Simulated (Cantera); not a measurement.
**Thermodynamics of sublimation and decomposition of ceramics, feed Al2O3 + N2**

Feed: 1 mol Al2O3, 0.019 mol N2.

Method: chemical equilibrium by Gibbs-energy minimisation in Cantera with the NASA 1993 tables (ideal gas, pure condensed phases). Candidate condensed phases: Al, AlN, Al2O3; 16 gas species. Equilibrium is a limit: real reactors are often held back by kinetics, nucleation or transport.

Q: Map the stable condensed phases over T = 2125, 2225, 2325, 2425, 2525, 2625, 2725, 2825, 2925 K and P in Pa = 1, 5.6, 32, 180, 1000, 5600, 32000, 180000, 1000000.

A: 
```
T in K \ P in Pa
               1     5.6      32     180    1000    5600   32000  180000 1000000
   2925        A       A       A       B       B       B       B       B       B
   2825        A       A       A       B       B       B       B       B       B
   2725        A       A       B       B       B       B       B       B       B
   2625        A       A       B       B       B       B       B       B       B
   2525        A       B       B       B       B       B       B       B       B
   2425        B       B       B       B       B       B       B       B       B
   2325        B       B       B       B       B       B       B       B       B
   2225        B       B       B       B       B       B       B       B       B
   2125        B       B       B       B       B       B       B       B       B
```
A: gas only; B: Al2O3.
